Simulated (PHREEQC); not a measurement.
**Brine: an equilibrium model**

Solution (25 °C): 0.28 mol NaBr, 0.086 mol FeCl2 and 0.0014 mol H4SiO4 per kg of water. Closed to the air; pH follows from the charge balance.

Equilibrium calculation in PHREEQC: ion-association model, phreeqc.dat.

Problem. Give the saturation index SI = log(IAP/K) of SiO2(a) (SiO2), Quartz (SiO2), Halite (NaCl), Chalcedony (SiO2), before anything precipitates. Which could form?

Solution. SiO2(a) -0.08; Quartz +1.19; Halite -3.23; Chalcedony +0.76. Supersaturated: Quartz, Chalcedony. (pH 5.57.)

A positive SI says that a solid can form, not how fast.
